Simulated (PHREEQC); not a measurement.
0.1 mol of CdOHCl (CdOHCl) is brought to equilibrium with 1 kg of water holding 0.01 mol NaCl, at 31 °C, the pH being set by adding NaOH or HCl. Oxygen alone is held at its pressure in air (log pO2 = -0.68). The system is closed to CO2. Solids allowed: CdOHCl, Cd(OH)2. Others were left out.

Computed with PHREEQC (ion-association model, wateq4f.dat).

Q: Predict dissolved Cd (mol/kgw), dissolved Cl (mol/kgw), CdCl+ (mol/kgw), Cd+2 (mol/kgw) at pH = 6.81, 7.5, 8.19, 8.88.

A: 
| pH | dissolved Cd (mol/kgw) | dissolved Cl (mol/kgw) | CdCl+ (mol/kgw) | Cd+2 (mol/kgw) |
|---|---|---|---|---|
| 6.81 | 0.0788 | 0.167 | 0.0506 | 0.0161 |
| 7.5 | 0.0169 | 0.0438 | 0.00956 | 0.00633 |
| 8.19 | 0.00416 | 0.0182 | 0.00186 | 0.00205 |
| 8.88 | 0.000776 | 0.0551 | 0.000409 | 0.000177 |
